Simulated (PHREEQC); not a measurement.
# Hard or scaling water: an equilibrium model

Solution (20 °C): 3 mmol/kgw SrCl2, 0.56 mmol/kgw Na2SO4 and 1.6 mmol/kgw H4SiO4. Closed to the air; pH follows from the charge balance.

All values are PHREEQC results (ion-association model, phreeqc.dat), not measurements.

Problem. Give the saturation index SI = log(IAP/K) of Celestite (SrSO4), Chalcedony (SiO2), Quartz (SiO2), before anything precipitates. Which could form?

Solution. Celestite +0.40; Chalcedony +0.82; Quartz +1.26. Supersaturated: Celestite, Chalcedony, Quartz. (pH 6.35.)
